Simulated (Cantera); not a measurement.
Adiabatic ignition

An adiabatic, constant-pressure homogeneous reactor starts with C2H4 : O2 : N2 = 1 : 2.5 : 9.4 (molar parts), equivalence ratio 1.2, at 1250 K and 750 Torr.

Model: GRI-Mech 3.0 (53 species, 325 reactions), integrated in Cantera. GRI-Mech 3.0 was tuned for natural gas; its chemistry of ethylene as a main component is partial and can be far from experiment.

```csv
t (s),T (K),x C2H4,x O2,x CH2CO,x NO2,x HO2
1.00e-6,1250,0.0775,0.194,<1e-12,<1e-12,1.08e-12
2.63e-6,1250,0.0775,0.194,3.35e-12,<1e-12,6.16e-12
6.92e-6,1250,0.0775,0.194,2.62e-11,<1e-12,4.18e-11
1.82e-5,1250,0.0775,0.194,2.47e-10,<1e-12,3.76e-10
4.79e-5,1250,0.0775,0.194,5.55e-9,<1e-12,8.35e-9
0.000126,1250,0.0775,0.194,4.77e-6,<1e-12,7.09e-6
0.000331,2622,<1e-12,0.0153,<1e-12,5.07e-8,2.89e-6
0.000872,2772,<1e-12,0.0110,<1e-12,3.89e-7,3.09e-6
0.00229,2772,<1e-12,0.00994,<1e-12,8.50e-7,2.88e-6
0.00603,2769,<1e-12,0.00959,<1e-12,1.02e-6,2.78e-6
0.0159,2769,<1e-12,0.00958,<1e-12,1.03e-6,2.78e-6
0.0418,2769,<1e-12,0.00958,<1e-12,1.03e-6,2.78e-6
0.110,2769,<1e-12,0.00958,<1e-12,1.03e-6,2.78e-6
0.289,2769,<1e-12,0.00958,<1e-12,1.03e-6,2.78e-6
0.760,2769,<1e-12,0.00958,<1e-12,1.03e-6,2.78e-6
2.00,2769,<1e-12,0.00958,<1e-12,1.03e-6,2.78e-6
```
x: mole fraction; the columns are a selection and need not sum to one.

```yaml
time_of_steepest_temperature_rise: 0.191 ms
temperature at 2.00 s: 2769 K
equilibrium_temperature: 2769 K
x(C2H4) at 2.00 s: <1e-12 (gas-phase equilibrium <1e-12)
x(O2) at 2.00 s: 0.00958 (gas-phase equilibrium 0.00958)
x(CH2CO) at 2.00 s: <1e-12 (gas-phase equilibrium <1e-12)
```
